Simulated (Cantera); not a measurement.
Standard-state values (1 bar) from the NASA 1993 polynomials, evaluated with Cantera. Values are per mole of reaction as written; species without (g) are pure solids or liquids, kept so even where they would boil at 1 bar.

**Question.** Between 500 and 800 K, where is each reaction favourable under standard conditions?
- 2 N(g) + 3 H2O(g) + 3 Hg ⇌ 3 HgO + 2 NH3(g)

**Answer.** 
- 2 N(g) + 3 H2O(g) + 3 Hg ⇌ 3 HgO + 2 NH3(g): ΔG° is -331 kJ at 500 K and -180 kJ at 800 K; it stays negative (K > 1). ΔH° is -578 kJ and ΔS° -497 J/K at 800 K.
